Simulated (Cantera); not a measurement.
## Reactions in the system H-N-O-V

Source: NASA polynomial tables (part measured, part estimated), evaluated in Cantera. Values are per mole of reaction as written; species without (g) are pure solids or liquids, kept so even where they would boil at 1 bar. VN, VO: taken at fixed stoichiometry.

2 V2O5 + 3 N(g) → 4 VO + 3 NO2(g)

```tsv
T (K)	ΔH° (kJ)	ΔS° (J/K)	ΔG° (kJ)	log10 K
1398	-109.9	-40.7	-53.0	1.98
1473	-110.5	-41.1	-49.9	1.77
1548	-110.6	-41.2	-46.8	1.58
1623	-110.2	-41.0	-43.7	1.41
1698	-109.5	-40.5	-40.7	1.25
1773	-108.3	-39.9	-37.7	1.11
1848	-106.8	-39.0	-34.7	0.98
1923	-104.8	-38.0	-31.8	0.86
```

7 VO2(g) + NO(g) → VN + 3 V2O5

| T (K) | ΔH° (kJ) | ΔS° (J/K) | ΔG° (kJ) | log10 K |
|---|---|---|---|---|
| 1398 | -2948.9 | -1186.7 | -1289.9 | 48.20 |
| 1473 | -2934.1 | -1176.4 | -1201.3 | 42.60 |
| 1548 | -2919.4 | -1166.6 | -1113.5 | 37.57 |
| 1623 | -2904.6 | -1157.3 | -1026.3 | 33.03 |
| 1698 | -2889.9 | -1148.5 | -939.8 | 28.91 |
| 1773 | -2875.2 | -1140.0 | -854.0 | 25.16 |
| 1848 | -2860.5 | -1131.8 | -768.8 | 21.73 |
| 1923 | -2845.8 | -1124.0 | -684.2 | 18.59 |

5 V2O3 + 3 NH3(g) → 9 OH(g) + 10 V + 3 NO2(g)

| T (K) | ΔH° (kJ) | ΔS° (J/K) | ΔG° (kJ) | log10 K |
|---|---|---|---|---|
| 1398 | 6573.3 | 1455.8 | 4538.0 | -169.56 |
| 1473 | 6562.4 | 1448.2 | 4429.1 | -157.06 |
| 1548 | 6551.1 | 1440.8 | 4320.8 | -145.79 |
| 1623 | 6539.7 | 1433.5 | 4213.0 | -135.59 |
| 1698 | 6527.9 | 1426.5 | 4105.8 | -126.30 |
| 1773 | 6516.0 | 1419.6 | 3999.0 | -117.81 |
| 1848 | 6503.8 | 1412.8 | 3892.8 | -110.03 |
| 1923 | 6491.4 | 1406.3 | 3787.1 | -102.87 |
